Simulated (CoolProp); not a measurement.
A single-stage vapour-compression cycle with the fluid: evaporating at 329.15 K (dew point), condensing at 387.15 K (bubble point), superheat 0 K, subcooling 2 K, compressor efficiency 0.75, no pressure losses. The same conditions are run with several fluids, on thermodynamics alone (safety and materials aside).

The numbers come from the reference Helmholtz-energy equation of state of each fluid (1-butene: Lemmon 2005; acetone: Lemmon 2006; diethyl ether: Thol 2014; cyclopropane: Polt 1992; sulfur dioxide: Gao 2016; n-pentane: Thol 2019) in CoolProp. The equations of Platzer and Polt are older, rougher fits.

| fluid | cooling COP | pressure ratio | discharge temperature (K) | refrigerating effect (kJ/kg) | volumetric capacity (kJ/m³) |
|---|---|---|---|---|---|
| 1-butene | (withheld) | 3.35 | (withheld) | 168 | 2820 |
| acetone | 3.56 | (withheld) | 408.1 | 371 | 839 |
| diethyl ether | 2.99 | 4.33 | 387.1 | 194 | 1160 |
| cyclopropane | 2.41 | 3.01 | 403.8 | 178 | (withheld) |
| sulfur dioxide | 3.20 | (withheld) | (withheld) | 233 | (withheld) |
| n-pentane | (withheld) | 4.20 | 387.1 | 193 | 1040 |

**Question.** What belongs in the gaps?

**Answer.** 
- 1-butene, cooling COP: 2.65
- 1-butene, discharge temperature (K): 390.2
- acetone, pressure ratio: 5.20
- cyclopropane, volumetric capacity (kJ/m³): 5370
- sulfur dioxide, pressure ratio: 3.70
- sulfur dioxide, discharge temperature (K): 454.1
- sulfur dioxide, volumetric capacity (kJ/m³): 6200
- n-pentane, cooling COP: 2.97

The compression ends wet for: diethyl ether; n-pentane.
